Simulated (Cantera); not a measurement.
A Cantera script and its output.

```python
import numpy as np
import cantera as ct

gas = ct.Solution("gri30.yaml")
gas.TPX = 1200, 101325, {'C2H6': 0.0095, 'O2': 0.0079, 'N2': 1}
reactor = ct.IdealGasConstPressureReactor(gas, energy="off", clone=False)
net = ct.ReactorNet([reactor])
net.rtol, net.atol = 1e-08, 1e-18
show = ['C2H6', 'O2', 'C2H2', 'CH2CO', 'NO']
times = np.geomspace(3e-05, 30, 12)

steps = ct.SolutionArray(gas, extra=["t"])
rows = []
print(f"{'t/s':>10s}{'T/K':>9s}{'P/Pa':>11s}" + "".join(f"{s:>11s}" for s in show))
for t in times:
    while net.time < t:
        t_next = net.step()
        steps.append(gas.state, t=t_next)
    rows.append([np.interp(t, steps.t, y) for y in (steps.T, steps.P, *steps(*show).X.T)])
    print(f"{t:10.3e}{rows[-1][0]:9.1f}{rows[-1][1]:11.4g}" + "".join(f"{x:11.3e}" for x in rows[-1][2:]))
rate = np.gradient(steps.T, steps.t)
print("integrator steps:", len(steps.t))
if steps.T.max() > steps.T[0] + 200:
    print(f"time of steepest temperature rise: {steps.t[rate.argmax()]:.4e} s")
gas.TPX = 1200, 101325, {'C2H6': 0.0095, 'O2': 0.0079, 'N2': 1}
gas.equilibrate("TP")
print(f"equilibrium (TP): T = {gas.T:.1f} K  " + "  ".join(f"{s} {gas[s].X[0]:.3e}" for s in show))
```

It prints:

```
       t/s      T/K       P/Pa       C2H6         O2       C2H2      CH2CO         NO
 3.000e-05   1200.0  1.013e+05  9.337e-03  7.765e-03  1.668e-15  1.035e-15  1.556e-20
 1.053e-04   1200.0  1.013e+05  9.336e-03  7.765e-03  5.239e-13  9.768e-13  1.321e-18
 3.699e-04   1200.0  1.013e+05  9.321e-03  7.763e-03  2.822e-10  7.419e-10  5.481e-16
 1.299e-03   1200.0  1.013e+05  8.977e-03  7.707e-03  1.921e-07  5.354e-07  2.485e-13
 4.560e-03   1200.0  1.013e+05  5.136e-03  6.805e-03  3.901e-05  9.073e-05  5.160e-11
 1.601e-02   1200.0  1.013e+05  2.632e-04  2.062e-03  7.400e-04  3.225e-04  1.493e-09
 5.621e-02   1200.0  1.013e+05  5.071e-05  4.559e-04  1.547e-03  9.944e-05  1.233e-09
 1.974e-01   1200.0  1.013e+05  1.512e-05  1.316e-04  2.138e-03  3.163e-05  8.475e-10
 6.930e-01   1200.0  1.013e+05  5.216e-06  3.929e-05  2.545e-03  8.931e-06  6.899e-10
 2.433e+00   1200.0  1.013e+05  2.029e-06  9.878e-06  2.796e-03  1.978e-06  6.130e-10
 8.544e+00   1200.0  1.013e+05  9.956e-07  1.350e-06  2.928e-03  2.940e-07  5.429e-10
 3.000e+01   1200.0  1.013e+05  8.041e-07  1.368e-08  2.960e-03  8.469e-08  4.143e-10
integrator steps: 1946
equilibrium (TP): T = 1200.0 K  C2H6 3.440e-08  O2 1.982e-27  C2H2 3.130e-05  CH2CO 6.087e-10  NO 2.106e-17
```

Model: GRI-Mech 3.0 (53 species, 325 reactions), integrated in Cantera.
